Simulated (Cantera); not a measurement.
Stirred combustor or abatement burner

A perfectly stirred reactor is fed with 5.56 % C2H6, 19.9 % O2, 74.6 % N2, equivalence ratio 0.98, at 2.90 bar; it is adiabatic with a 775 K inlet, and is followed from long to short residence time, starting on the burning branch (τ in s: 0.18, 0.05, 0.014, 0.0037, 0.001, 0.00028, 7.6e-05, 2.1e-05, 5.6e-06).

Detailed kinetics in Cantera: GRI-Mech 3.0 (53 species, 325 reactions).

```tsv
τ (s)	T (K)	x C2H6	x O2	x H2O	x CO2	x H2	x CH2O	x HCO
0.18	2507	1.81e-8	0.0114	0.151	0.0879	0.00519	4.85e-8	1.27e-8
0.050	2505	6.49e-8	0.0117	0.151	0.0877	0.00524	1.71e-7	2.38e-8
0.014	2500	2.30e-7	0.0124	0.150	0.0871	0.00541	5.74e-7	6.31e-8
0.0037	2479	8.58e-7	0.0142	0.149	0.0850	0.00602	1.84e-6	2.12e-7
0.0010	2426	3.11e-6	0.0172	0.146	0.0802	0.00752	4.95e-6	7.31e-7
0.00028	2339	1.05e-5	0.0213	0.140	0.0734	0.00983	1.24e-5	2.47e-6
7.6e-5	2230	3.72e-5	0.0267	0.135	0.0649	0.0124	3.58e-5	8.81e-6
2.1e-5	2102	0.000161	0.0363	0.130	0.0511	0.0147	0.000132	3.24e-5
5.6e-6	775	0.0556	0.199	<1e-12	<1e-12	<1e-12	<1e-12	<1e-12
```
x: mole fraction; the columns are a selection and need not sum to one.
